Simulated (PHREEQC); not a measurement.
PHREEQC input (ion-association model, wateq4f.dat):

```
SOLUTION_MASTER_SPECIES
  An  An-  0  An  62.0  # stands for a non-complexing anion
SOLUTION_SPECIES
  An- = An-
    -log_k 0
    -gamma 3.0 0
PHASES
  Fix_H+
    H+ = H+
    -log_k 0
SOLUTION 1
  temp 25
  units mmol/kgw
  pH 7 charge
  S(6) 0.05013
  Ag 0.00132
  Zn 0.00047
  Cu(2) 0.049
  Na 10
  An 10
END
SELECTED_OUTPUT 1
  -reset false
  -pH true
  -pe true
  -ionic_strength true
  -water true
  -totals Ag Cu Na S Zn Cu(1) Cu(2) S(-2) S(6)
  -molalities Hfo_wOH Hfo_wOH2+ Hfo_wO- Hfo_sOH Hfo_sOH2+ Hfo_sO- Hfo_sOAg Hfo_wOAg Hfo_sOCu+ Hfo_wOCu+
    Hfo_wSO4- Hfo_wOHSO4-2 Hfo_sOZn+ Hfo_wOZn+
  -saturation_indices Tenorite Brochantite Antlerite Zincite(c) Zn4(OH)6SO4 Ag2O Ag2SO4 Mirabilite Chalcanthite Goslarite
USER_PUNCH 1
  -headings sigma psi
  10 PUNCH EDL("sigma", "Hfo"), EDL("psi", "Hfo")
PRINT
  -reset false
USE solution 1
SURFACE 1
  Hfo_wOH 0.000197753 600 0.088
  Hfo_sOH 4.94382e-06
EQUILIBRIUM_PHASES 1
  Fix_H+ -4 HAn 10
    -force_equality true
  O2(g) -0.68 10
END
# ... the last block is repeated for the other 12 points of pH, with NaOH or the acid as the point needs
```

Selected output (columns that matter, 11 of 13 rows; pH added in front):

```
pH	mu	Ag	Cu	Na	S	Zn	si_Tenorite	si_Brochantite	si_Antlerite	si_Zincite(c)	si_Zn4(OH)6SO4	si_Ag2O	si_Mirabilite	si_Chalcanthite
4	0.010291	1.3198e-06	4.8437e-05	0.01	9.3798e-07	4.6994e-07	-4.1075	-15.515	-11.977	-9.6406	-36.627	-16.43	-9.202	-8.0728
4.67	0.010184	1.3194e-06	4.4407e-05	0.01	3.8417e-06	4.6954e-07	-2.8047	-11.028	-8.7934	-8.3004	-31.991	-15.09	-8.586	-7.4944
5.33	0.010124	1.3193e-06	3.0194e-05	0.01	1.2265e-05	4.6852e-07	-1.653	-7.2358	-6.1526	-6.9813	-27.529	-13.77	-8.0801	-7.157
6.67	0.010097	1.3105e-06	1.2769e-06	0.01005	3.5599e-05	3.9862e-07	-0.4744	-4.7371	-4.8326	-4.374	-19.316	-11.096	-7.6116	-8.1943
7.33	0.010131	1.2791e-06	7.4709e-07	0.01008	4.6284e-05	1.7435e-07	-0.138	-4.5979	-5.0297	-3.4213	-16.711	-9.7971	-7.4954	-9.0642
8	0.010145	1.1585e-06	9.2152e-07	0.010095	4.9797e-05	2.0145e-08	0.0203	-5.2731	-5.8632	-3.0762	-16.639	-8.5432	-7.4626	-10.214
8.67	0.010152	8.214e-07	1.0809e-06	0.010105	5.0111e-05	3.1841e-09	0.0943	-6.3142	-6.9784	-2.9794	-17.589	-7.5022	-7.4591	-11.477
9.33	0.010173	3.7202e-07	1.2662e-06	0.010129	5.0129e-05	2.3482e-09	0.1635	-7.3576	-8.0909	-2.9011	-18.596	-6.8716	-7.4571	-12.728
10.67	0.010681	2.9389e-08	2.3017e-06	0.010647	5.013e-05	4.724e-09	0.4219	-9.0083	-10	-2.6321	-20.204	-6.4341	-7.4201	-15.154
11.33	0.012574	9.4936e-09	4.3553e-06	0.012551	5.013e-05	1.3794e-08	0.6938	-9.2557	-10.519	-2.3532	-20.424	-6.2486	-7.2991	-16.218
12	0.021792	6.768e-09	1.3115e-05	0.021793	5.013e-05	1.1094e-07	1.1423	-8.8606	-10.573	-1.9373	-20.159	-5.9568	-6.9049	-17.168
```

Along this series the solution becomes supersaturated in solids that the run did not let form, among them Tenorite. The database's constant for dissolved Cu(OH)2 is higher than later reviews accept.
